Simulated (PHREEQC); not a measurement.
0.011 g of hydrous ferric oxide (600 m²/g; 0.2 weak and 0.005 strong sites per Fe, Dzombak-Morel constants, diffuse double layer) in 1 kg of water with 0.1 mol/kgw of an inert sodium salt and 3.1e-06 mol NiCl2 and 2.1e-07 mol NaAsO2, at 25 °C; the pH is set by adding NaOH or the inert anion's acid. The system is closed to oxygen. No CO2 enters from the air. Nothing may precipitate in this run.

The series has 13 steps of pH, from 3 to 9.

Model: ion-association model, wateq4f.dat, run in PHREEQC.

Task: Near which pH is half of the Ni sorbed, and on which side is more sorbed?

Result: Near pH 7.8, with more sorbed at higher pH.

Task: Near which pH is half of the As sorbed, and on which side is more sorbed?

Result: Near pH 4.1, with more sorbed at higher pH.

Complexes and solids missing from the database can't appear. The oxide is taken as insoluble; below pH 4 it would dissolve.
